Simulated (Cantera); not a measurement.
**Dilute partial oxidation**

An isothermal, constant-pressure homogeneous reactor starts with C2H4 : O2 : N2 = 0.0078 : 0.043 : 1 (molar parts), at 1048 K and 1.70 bar.

Detailed kinetics in Cantera: GRI-Mech 3.0 (53 species, 325 reactions). GRI-Mech 3.0 was tuned for natural gas; its chemistry of ethylene as a main component is partial and can be far from experiment. The temperature is held fixed by assumption; the heat of reaction is taken as removed at once.

| t (s) | x C2H4 | x O2 | x N2O | x CH3 | x OH | x C2H2 | x CO |
|---|---|---|---|---|---|---|---|
| 0.000100 | 0.00742 | 0.0409 | <1e-12 | <1e-12 | <1e-12 | 6.81e-11 | <1e-12 |
| 0.000351 | 0.00742 | 0.0409 | <1e-12 | <1e-12 | <1e-12 | 2.39e-10 | <1e-12 |
| 0.00123 | 0.00742 | 0.0409 | <1e-12 | <1e-12 | <1e-12 | 8.40e-10 | <1e-12 |
| 0.00433 | 0.00742 | 0.0409 | <1e-12 | <1e-12 | <1e-12 | 2.95e-9 | 1.44e-12 |
| 0.0152 | 0.00742 | 0.0409 | <1e-12 | 1.88e-12 | <1e-12 | 1.04e-8 | 1.65e-11 |
| 0.0534 | 0.00742 | 0.0409 | <1e-12 | 2.15e-10 | <1e-12 | 3.64e-8 | 2.39e-9 |
| 0.187 | 2.52e-12 | 0.0220 | 1.31e-7 | 1.35e-9 | 9.15e-7 | <1e-12 | 0.00678 |
| 0.658 | <1e-12 | 0.0193 | 3.68e-7 | <1e-12 | 5.49e-7 | <1e-12 | 0.00138 |
| 2.31 | <1e-12 | 0.0187 | 4.52e-7 | <1e-12 | 1.80e-7 | <1e-12 | 0.000122 |
| 8.11 | <1e-12 | 0.0187 | 4.20e-7 | <1e-12 | 6.28e-8 | <1e-12 | 9.66e-6 |
| 28.5 | <1e-12 | 0.0187 | 2.89e-7 | <1e-12 | 7.98e-8 | <1e-12 | 3.31e-8 |
| 100 | <1e-12 | 0.0187 | 7.92e-8 | <1e-12 | 6.94e-8 | <1e-12 | 2.79e-11 |
x: mole fraction; the columns are a selection and need not sum to one.

Equilibrium at this temperature and pressure: C2H4 <1e-12, O2 0.0186, N2O 1.92e-9, CH3 <1e-12, OH 5.20e-8, C2H2 <1e-12, CO 2.42e-11 (gas phase only).
